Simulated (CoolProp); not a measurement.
A single-stage vapour-compression cycle with the fluid: evaporating at 241.15 K (dew point), condensing at 272.15 K (bubble point), superheat 8 K, subcooling 0 K, compressor efficiency 0.8, no pressure losses. The same conditions are run with several fluids, on thermodynamics alone (safety and materials aside).

Values from CoolProp's reference Helmholtz-energy equation of state of each fluid (isobutane: Bücker 2006; chloromethane (R40): Thol 2014; cis-2-butene: Lemmon 2005; CH3F (R41): Lemmon 2006; CHF3 (R23): Penoncello 2003; R407C: Lemmon 2003). Blends and air are pseudo-pure fits.

| fluid | cooling COP | pressure ratio | discharge temperature (K) | refrigerating effect (kJ/kg) | volumetric capacity (kJ/m³) |
|---|---|---|---|---|---|
| isobutane | 5.57 | 3.57 | 289.7 | 326 | 396 |
| chloromethane (R40) | 5.43 | 3.55 | 341.1 | 394 | 693 |
| cis-2-butene | 5.63 | 4.13 | 302.1 | 393 | 220 |
| CH3F (R41) | 5.01 | 2.59 | 320.6 | 349 | 5050 |
| CHF3 (R23) | 4.72 | 2.58 | 306.0 | 149 | 5600 |
| R407C | 4.37 | 4.35 | 312.8 | 200 | 1100 |
